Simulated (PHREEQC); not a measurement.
Make-up at 25 °C: 0.04 mol/kgw FeSO4, 0.00022 mol/kgw ZnCl2, 0.00028 mol/kgw NaH2PO4 and 0.0017 mol/kgw NaCl. Closed to the air; pH follows from the charge balance.

Equilibrium calculation in PHREEQC: ion-association model, wateq4f.dat.

### Question
Give the saturation index SI = log(IAP/K) of Zincite(c) (ZnO), Goslarite (ZnSO4:7H2O), Melanterite (FeSO4:7H2O), Zn(OH)2-e (Zn(OH)2), Vivianite (Fe3(PO4)2:8H2O), before anything precipitates. Which could form?

### Answer
Zincite(c) -5.07; Goslarite -4.44; Melanterite -1.85; Zn(OH)2-e -5.43; Vivianite +2.81. Supersaturated: Vivianite. (pH 5.21.)

H3PO4, which wateq4f.dat lacks, is added to it with the constant of phreeqc.dat. The database has no phosphate complexes of Zn.
